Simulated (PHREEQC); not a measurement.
PHREEQC input (ion-association model, phreeqc.dat):

```
SOLUTION 1
  temp 25
  units mmol/kgw
  pH 7 charge
END
USE solution 1
INCREMENTAL_REACTIONS true
KINETICS 1
  Quartz
    -formula SiO2
    -m0 1.5
    -parms 14 1
  -steps 8000 4700 7400 11700 18700 29500 47000 74000 117000 187000 295000 470000 740000 1.17e+06 1.87e+06 2.95e+06
  -cvode true
EQUILIBRIUM_PHASES 1
  O2(g) -0.68 10
SELECTED_OUTPUT 1
  -reset false
  -pH true
  -pe true
  -ionic_strength true
  -water true
  -kinetic_reactants Quartz
  -totals Si
  -molalities H+ H4SiO4 OH- O2 H3SiO4- H2SiO4-2
  -saturation_indices Quartz
PRINT
  -reset false
END
```

Selected output (columns that matter, 16 of 16 rows; time (s) added in front):

```
time (s)	pH	mu	Si	m_H+	m_H4SiO4	m_OH-	si_Quartz	dk_Quartz
8000	6.9974	1.0065e-07	3.4137e-09	1.0065e-07	3.4087e-09	1.0064e-07	-4.487	-3.4137e-09
12700	6.9974	1.0065e-07	5.4192e-09	1.0065e-07	5.4113e-09	1.0064e-07	-4.2863	-2.0055e-09
20100	6.9973	1.0065e-07	8.5768e-09	1.0065e-07	8.5642e-09	1.0064e-07	-4.0869	-3.1575e-09
31800	6.9973	1.0065e-07	1.3569e-08	1.0065e-07	1.3549e-08	1.0063e-07	-3.8877	-4.9921e-09
50500	6.9973	1.0066e-07	2.1547e-08	1.0066e-07	2.1515e-08	1.0063e-07	-3.6868	-7.9781e-09
80000	6.9973	1.0067e-07	3.4131e-08	1.0067e-07	3.4081e-08	1.0062e-07	-3.4871	-1.2584e-08
127000	6.9972	1.0068e-07	5.4176e-08	1.0068e-07	5.4097e-08	1.006e-07	-3.2864	-2.0045e-08
201000	6.9971	1.0071e-07	8.5726e-08	1.0071e-07	8.5601e-08	1.0058e-07	-3.0871	-3.155e-08
318000	6.997	1.0074e-07	1.3558e-07	1.0074e-07	1.3539e-07	1.0054e-07	-2.888	-4.9857e-08
505000	6.9967	1.008e-07	2.152e-07	1.008e-07	2.1489e-07	1.0049e-07	-2.6874	-7.962e-08
800000	6.9963	1.0089e-07	3.4066e-07	1.0089e-07	3.4016e-07	1.0039e-07	-2.4879	-1.2546e-07
1.27e+06	6.9957	1.0104e-07	5.4021e-07	1.0104e-07	5.3942e-07	1.0025e-07	-2.2877	-1.9955e-07
2.01e+06	6.9947	1.0127e-07	8.536e-07	1.0127e-07	8.5236e-07	1.0002e-07	-2.089	-3.1339e-07
3.18e+06	6.9932	1.0162e-07	1.3472e-06	1.0162e-07	1.3453e-06	9.9672e-08	-1.8908	-4.9361e-07
5.05e+06	6.9908	1.0219e-07	2.1313e-06	1.0219e-07	2.1282e-06	9.9119e-08	-1.6916	-7.8411e-07
8e+06	6.987	1.0307e-07	3.3563e-06	1.0307e-07	3.3515e-06	9.8273e-08	-1.4943	-1.225e-06
```
